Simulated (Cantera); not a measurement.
Input: 1 mol SiC, 0.21 mol CO₂, 310 mol N₂, at 75.0 Torr.

Cantera equilibrium calculation (NASA polynomials, part measured and part estimated; ideal gas, pure solids and liquids). Candidate condensed phases: C, Si, SiC, SiO₂, Si₂N₂O, Si₃N₄; 34 gas species. Mutual solubility and eutectic melting of coexisting phases are not modelled. Rates play no part.

### Question
Which condensed phases are stable at each of these points (T (K)): 1600, 1625, 1650, 1675, 1700, 1725, 1750, 1775, 1800, 1825, 1850?

### Answer
```
T (K)               condensed phases  Si condensed (%)
-----  -----------------------------  ----------------
1600              SiC(s) + Si₂N₂O(s)              99.6
1625   SiC(s) + Si₂N₂O(s) + Si₃N₄(s)              99.3
1650               SiC(s) + Si₃N₄(s)              98.8
1675               SiC(s) + Si₃N₄(s)              98.1
1700               SiC(s) + Si₃N₄(s)              97.1
1725               SiC(s) + Si₃N₄(s)              95.7
1750               SiC(s) + Si₃N₄(s)              93.9
1775               SiC(s) + Si₃N₄(s)              91.4
1800                          SiC(s)              89.4
1825                          SiC(s)              89.3
1850                          SiC(s)              89.2
```

At 1600 K the condensed part is SiC(s) + Si₂N₂O(s). At 1625 K the condensed part is SiC(s) + Si₂N₂O(s) + Si₃N₄(s). From 1650 K to 1775 K the condensed part is SiC(s) + Si₃N₄(s). From 1800 K to 1850 K the condensed part is SiC(s).
